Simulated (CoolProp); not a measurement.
The fluid at 406.37 K and 3.41 MPa is throttled through a valve to 1.69 MPa with no heat exchange. The same conditions are run with several fluids, on thermodynamics alone (safety and materials aside).

Values from CoolProp's reference Helmholtz-energy equation of state of each fluid (decamethyltetrasiloxane (MD2M): Thol 2017; n-perfluoropentane: Gao 2022; diethyl ether: Thol 2014; R141b: Lemmon 2006; ethylbenzene: Zhou 2012).

| fluid | temperature change (K) | final density (kg/m³) |
|---|---|---|
| decamethyltetrasiloxane (MD2M) | +0.5 | 743 |
| n-perfluoropentane | -2.2 | 1090 |
| diethyl ether | -0.4 | 556 |
| R141b | -0.3 | 987 |
| ethylbenzene | +0.5 | 765 |
